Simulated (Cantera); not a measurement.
**SF6 + H2O + O2 + H2 (abatement and gas-phase synthesis)**

Charge: 1 mol SF6, 5.7 mol H2O, 0.22 mol O2, 0.052 mol H2, at 873.15 K and 0.133 bar.

Equilibrium computed with Cantera from the NASA thermochemical tables; the gas is ideal and each condensed phase is pure. Candidate condensed phases: H2O, H2SO4, S; 43 gas species. The numbers say what is thermodynamically allowed, not how fast it happens.

```
Property                                Result
-----------------------------------  ---------
x(HF)                                    0.587
x(H2O)                                   0.269
x(SO2)                                  0.0547
x(O2)                                   0.0463
x(SO3)                                  0.0430
x(HSO3F)                               4.75e-5
x(H2SO4)                               3.22e-5
x(H2F2)                                3.01e-6
x(SO2F2)                               2.81e-6
gas amount                           10.22 mol
log10 activity of H2SO4(l) (absent)      -6.60
log10 activity of S(l) (absent)         -17.71
```
